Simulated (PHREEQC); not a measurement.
Spent oxide etchant

Consider water at 25 °C with 0.063 mol/kgw HF, 0.013 mol/kgw (NH4)2SiF6 and 0.003 mol/kgw H3BO3. Closed to the air; pH follows from the charge balance.

All values are PHREEQC results (ion-association model, phreeqc.dat), not measurements.

### Question
Give the saturation index SI = log(IAP/K) of Chalcedony (SiO2), Quartz (SiO2), before anything precipitates. Which could form?

### Answer
Chalcedony -5.95; Quartz -5.53. All of them are undersaturated. (pH 2.13.)

SiF6-2 is the database's only silicon fluoride. Real BF4- forms and hydrolyses slowly; the run takes it at equilibrium.
